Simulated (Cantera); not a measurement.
A Cantera script and its output.

```python
import numpy as np
import cantera as ct

gas = ct.Solution("gri30.yaml")
gas.TPX = 1200, 2500000, {'CH3OH': 1, 'O2': 1.58, 'N2': 5.94}
reactor = ct.IdealGasConstPressureReactor(gas, energy="on", clone=False)
net = ct.ReactorNet([reactor])
net.rtol, net.atol = 1e-08, 1e-16
show = ['CH3OH', 'O2', 'CH2O', 'NO2', 'H2O2', 'CH3', 'C2H2']
times = np.geomspace(2e-06, 0.7, 12)

steps = ct.SolutionArray(gas, extra=["t"])
rows = []
print(f"{'t/s':>10s}{'T/K':>9s}{'P/Pa':>11s}" + "".join(f"{s:>11s}" for s in show))
for t in times:
    while net.time < t:
        t_next = net.step()
        steps.append(gas.state, t=t_next)
    rows.append([np.interp(t, steps.t, y) for y in (steps.T, steps.P, *steps(*show).X.T)])
    print(f"{t:10.3e}{rows[-1][0]:9.1f}{rows[-1][1]:11.4g}" + "".join(f"{x:11.3e}" for x in rows[-1][2:]))
rate = np.gradient(steps.T, steps.t)
print("integrator steps:", len(steps.t))
if steps.T.max() > steps.T[0] + 200:
    print(f"time of steepest temperature rise: {steps.t[rate.argmax()]:.4e} s")
gas.TPX = 1200, 2500000, {'CH3OH': 1, 'O2': 1.58, 'N2': 5.94}
gas.equilibrate("HP")
print(f"equilibrium (HP): T = {gas.T:.1f} K  " + "  ".join(f"{s} {gas[s].X[0]:.3e}" for s in show))
```

It prints:

```
       t/s      T/K       P/Pa      CH3OH         O2       CH2O        NO2       H2O2        CH3       C2H2
 2.000e-06   1200.0    2.5e+06  1.174e-01  1.854e-01  1.109e-07  8.226e-25  3.760e-12  1.367e-08  2.753e-18
 6.383e-06   1200.0    2.5e+06  1.174e-01  1.854e-01  3.898e-07  3.160e-23  1.421e-10  1.713e-08  8.804e-18
 2.037e-05   1200.0    2.5e+06  1.174e-01  1.854e-01  1.309e-06  1.127e-21  4.350e-09  1.709e-08  2.817e-17
 6.502e-05   1200.0    2.5e+06  1.174e-01  1.854e-01  4.591e-06  3.991e-20  9.175e-08  1.663e-08  9.052e-17
 2.075e-04   1200.0    2.5e+06  1.173e-01  1.854e-01  2.679e-05  2.459e-18  1.243e-06  1.540e-08  2.963e-16
 6.623e-04   1203.8    2.5e+06  1.155e-01  1.844e-01  1.571e-03  6.354e-15  1.430e-04  8.427e-09  1.851e-15
 2.114e-03   2752.6    2.5e+06  4.737e-15  1.443e-02  1.177e-09  7.457e-06  1.432e-06  4.673e-14  6.144e-18
 6.746e-03   2752.5    2.5e+06  4.740e-15  1.441e-02  1.177e-09  7.484e-06  1.431e-06  4.676e-14  6.148e-18
 2.153e-02   2752.5    2.5e+06  4.740e-15  1.441e-02  1.177e-09  7.484e-06  1.431e-06  4.676e-14  6.148e-18
 6.872e-02   2752.5    2.5e+06  4.740e-15  1.441e-02  1.177e-09  7.484e-06  1.431e-06  4.676e-14  6.148e-18
 2.193e-01   2752.5    2.5e+06  4.740e-15  1.441e-02  1.177e-09  7.484e-06  1.431e-06  4.676e-14  6.148e-18
 7.000e-01   2752.5    2.5e+06  4.740e-15  1.441e-02  1.177e-09  7.484e-06  1.431e-06  4.676e-14  6.148e-18
integrator steps: 2126
time of steepest temperature rise: 8.0428e-04 s
equilibrium (HP): T = 2752.5 K  CH3OH 4.954e-15  O2 1.441e-02  CH2O 1.177e-09  NO2 7.484e-06  H2O2 1.431e-06  CH3 5.818e-14  C2H2 6.681e-18
```

Model: GRI-Mech 3.0 (53 species, 325 reactions), integrated in Cantera. GRI-Mech 3.0 was tuned for natural gas; its chemistry of methanol as a main component is partial and can be far from experiment. The pressure lies above the range GRI-Mech 3.0 was tuned for (to about 10 atm).
